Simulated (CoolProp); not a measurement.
The fluid at 445.44 K and 0.116 MPa expands adiabatically to 0.0234 MPa with isentropic efficiency 0.85. The same conditions are run with several fluids, on thermodynamics alone (safety and materials aside).

Model: reference Helmholtz-energy equation of state of each fluid (isobutane: Bücker 2006; CHF3 (R23): Penoncello 2003; hexamethyldisiloxane (MM): Thol 2016; acetone: Lemmon 2006; R141b: Lemmon 2006), in CoolProp.

```csv
fluid,work (kJ/kg),final temperature (K),final density (kg/m³)
isobutane,___,408.6,0.401
CHF3 (R23),___,371.7,0.531
hexamethyldisiloxane (MM),29.7,___,1.08
acetone,80.1,395.1,0.416
R141b,40.2,400.6,0.824
```

### Question
Some entries are withheld; supply them.

### Answer

- isobutane, work (kJ/kg): 82.1
- CHF3 (R23), work (kJ/kg): 64.7
- hexamethyldisiloxane (MM), final temperature (K): 428.2
